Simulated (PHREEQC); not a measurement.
Part of a PHREEQC output (ion-association model, wateq4f.dat) (species under 1e-09 mol/kgw left out):

```
Initial solution 1.

-----------------------------Solution composition------------------------------

	Elements           Molality       Moles

	B                 3.150e-04   3.150e-04
	N(5)              4.000e-03   4.000e-03
	Ni                2.000e-03   2.000e-03
	S(6)              1.000e-01   1.000e-01

----------------------------Description of solution----------------------------

                                       pH  =   0.990      Charge balance
                                       pe  =   4.000
                        Activity of water  =   0.996
                 Ionic strength (mol/kgw)  =   1.553e-01
                       Mass of water (kg)  =   1.000e+00
                 Total alkalinity (eq/kg)  =  -2.000e-01
                       Temperature (°C)  =   5.00
                  Electrical balance (eq)  =  -2.162e-11
 Percent error, 100*(Cat-|An|)/(Cat+|An|)  =  -0.00
                               Iterations  =   8
                                  Total H  = 1.112134e+02
                                  Total O  = 5.591916e+01

----------------------------Distribution of species----------------------------

                                               Log       Log       Log    mole V
   Species          Molality    Activity  Molality  Activity     Gamma  cm³/mol

   H+              1.259e-01   1.022e-01    -0.900    -0.990    -0.090      0.00
   H2O             5.551e+01   9.961e-01     1.744    -0.002     0.000     18.02
B             3.150e-04
   H3BO3           3.150e-04   3.265e-04    -3.502    -3.486     0.016     (0)
N(5)          4.000e-03
   NO3-            4.000e-03   2.893e-03    -2.398    -2.539    -0.141     (0)
Ni            2.000e-03
   Ni+2            1.383e-03   4.720e-04    -2.859    -3.326    -0.467     (0)
   NiSO4           6.165e-04   6.389e-04    -3.210    -3.195     0.016     (0)
   Ni(SO4)2-2      1.009e-06   3.445e-07    -5.996    -6.463    -0.467     (0)
S(6)          1.000e-01
   HSO4-           7.411e-02   5.577e-02    -1.130    -1.254    -0.124     (0)
   SO4-2           2.527e-02   8.349e-03    -1.597    -2.078    -0.481     (0)
   NiSO4           6.165e-04   6.389e-04    -3.210    -3.195     0.016     (0)
   Ni(SO4)2-2      1.009e-06   3.445e-07    -5.996    -6.463    -0.467     (0)

------------------------------Saturation indices-------------------------------

  Phase               SI** log IAP   log K(278 K,   1 atm)

  Bunsenite       -15.06     -1.35   13.71  NiO
  H2(g)            -9.98    -13.04   -3.06  H2
  H2O(g)           -2.07     -0.00    2.06  H2O
  Morenosite       -2.90     -5.42   -2.51  NiSO4:7H2O
  Ni(OH)2         -10.54     -1.35    9.20  Ni(OH)2
  Ni4(OH)6SO4     -41.45     -9.45   32.00  Ni4(OH)6SO4
  O2(g)           -70.51    -73.23   -2.71  O2
  Retgersite       -3.32     -5.41   -2.10  NiSO4:6H2O

**For a gas, SI = log10(fugacity). Fugacity = pressure * phi / 1 atm.
  For ideal gases, phi = 1.
```

What share of the Ni does its main species hold, and what mean charge does dissolved Ni carry?

Ni+2 holds 69 % of the Ni; over all its species the charge per Ni is 1.38.

This is a speciation only: nothing precipitates in the calculation. Constants without temperature data keep their 25 °C values here. Rows of some solids may be left out of the saturation table. The pe isn't typed and stays at its default of 4, so the indices of metals, sulfur and redox gases mean little. Solids whose constants lack an enthalpy keep their 25 °C log K in the table.
